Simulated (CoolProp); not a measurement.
The fluid at 343.2 K and 0.405 MPa expands adiabatically to 0.164 MPa with isentropic efficiency 0.9. The same conditions are run with several fluids, on thermodynamics alone (safety and materials aside).

Values from CoolProp's reference Helmholtz-energy equation of state of each fluid (methane: Setzmann 1991; trans-2-butene: Lemmon 2005; CHF3 (R23): Penoncello 2003; CH2F2 (R32): Tillner-Roth 1997; 1-butene: Lemmon 2005).

```
fluid           work (kJ/kg)  final temperature (K)  final density (kg/m³)
--------------  ------------  ---------------------  ---------------------
methane                  130                  285.1                   1.11
trans-2-butene          37.3                  316.8                   3.64
CHF3 (R23)              30.4                  301.7                   4.63
CH2F2 (R32)             40.0                  293.9                   3.57
1-butene                37.5                  316.5                   3.63
```
